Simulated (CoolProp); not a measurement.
A single-stage vapour-compression cycle with the fluid: evaporating at 281.15 K (dew point), condensing at 342.15 K (bubble point), superheat 5 K, subcooling 8 K, compressor efficiency 0.85, no pressure losses. The same conditions are run with several fluids, on thermodynamics alone (safety and materials aside).

Computed with CoolProp (reference Helmholtz-energy equation of state of each fluid (the fluoroketone C6F12O (FK-5-1-12): McLinden 2015; R124: de Vries 1995; isopentane: Lemmon 2006; n-perfluorobutane: Gao 2022; vinyl chloride: Thol 2022; sulfur dioxide: Gao 2016)).

```json
[
 {"fluid": "the fluoroketone C6F12O (FK-5-1-12)", "cooling COP": "2.42", "pressure ratio": "10.3", "discharge temperature (K)": "342.2", "refrigerating effect (kJ/kg)": "44.8", "volumetric capacity (kJ/m³)": "?"},
 {"fluid": "R124", "cooling COP": "2.94", "pressure ratio": "5.65", "discharge temperature (K)": "347.6", "refrigerating effect (kJ/kg)": "98.1", "volumetric capacity (kJ/m³)": "1320"},
 {"fluid": "isopentane", "cooling COP": "3.14", "pressure ratio": "?", "discharge temperature (K)": "342.2", "refrigerating effect (kJ/kg)": "243", "volumetric capacity (kJ/m³)": "364"},
 {"fluid": "n-perfluorobutane", "cooling COP": "2.11", "pressure ratio": "6.01", "discharge temperature (K)": "342.2", "refrigerating effect (kJ/kg)": "36.7", "volumetric capacity (kJ/m³)": "582"},
 {"fluid": "vinyl chloride", "cooling COP": "3.27", "pressure ratio": "5.33", "discharge temperature (K)": "384.2", "refrigerating effect (kJ/kg)": "259", "volumetric capacity (kJ/m³)": "1640"},
 {"fluid": "sulfur dioxide", "cooling COP": "?", "pressure ratio": "6.49", "discharge temperature (K)": "438.4", "refrigerating effect (kJ/kg)": "301", "volumetric capacity (kJ/m³)": "1810"}
]
```

**Question.** What belongs in the gaps?

**Answer.** 
- the fluoroketone C6F12O (FK-5-1-12), volumetric capacity (kJ/m³): 113
- isopentane, pressure ratio: 7.19
- sulfur dioxide, cooling COP: 3.20

The compression ends wet for: the fluoroketone C6F12O (FK-5-1-12); isopentane; n-perfluorobutane.
